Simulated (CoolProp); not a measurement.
The fluid at 298.15 K and 0.333 MPa is throttled through a valve to 0.222 MPa with no heat exchange. The same conditions are run with several fluids, on thermodynamics alone (safety and materials aside).

Model: reference Helmholtz-energy equation of state of each fluid (cyclohexane: Zhou 2014; n-nonane: Lemmon 2006; n-dodecane: Lemmon 2004; R1233zd(E): Akasaka 2022; R1224YDZ: Akasaka 2023), in CoolProp.

| fluid | final density (kg/m³) |
|---|---|
| cyclohexane | (withheld) |
| n-nonane | 714 |
| n-dodecane | (withheld) |
| R1233zd(E) | 1260 |
| R1224YDZ | (withheld) |

Q: What belongs in the gaps?

A: 
- cyclohexane, final density (kg/m³): 774
- n-dodecane, final density (kg/m³): 746
- R1224YDZ, final density (kg/m³): 1360
